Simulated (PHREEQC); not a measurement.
Solution (25 °C): 0.2 mol NH4BF4 and 0.29 mol (NH4)2HPO4 per kg of water. It is in equilibrium with CO2 at log p = -1 (atm). Otherwise closed; pH follows from the charge balance.

The numbers come from PHREEQC with the ion-association model, phreeqc.dat.

| Quantity | Result |
|---|---|
| pH | 5.63 |
| ionic strength | 0.806 mol/kgw |
| activity of water | 0.974 |
| total alkalinity | -310 meq/kg |

```json
[
 {"species": "NH4+", "molality": "0.780", "activity": "0.425", "log γ": "-0.264"},
 {"species": "F-", "molality": "0.281", "activity": "0.167", "log γ": "-0.225"},
 {"species": "H2PO4-", "molality": "0.264", "activity": "0.176", "log γ": "-0.177"},
 {"species": "BF2(OH)2-", "molality": "0.0833", "activity": "0.0635", "log γ": "-0.118"},
 {"species": "BF4-", "molality": "0.0598", "activity": "0.0456", "log γ": "-0.118"},
 {"species": "BF3OH-", "molality": "0.0366", "activity": "0.0279", "log γ": "-0.118"},
 {"species": "HPO4-2", "molality": "0.0257", "activity": "0.00468", "log γ": "-0.740"},
 {"species": "H3BO3", "molality": "0.0184", "activity": "0.0222", "log γ": "0.081"}
]
```

Precipitation was switched off in this run. The ionic strength is past about 0.7 mol/kgw, beyond the range of this activity model, so the values are rough. Complexes and solids missing from the database can't appear. Real BF4- forms and hydrolyses slowly; the run takes it at equilibrium.
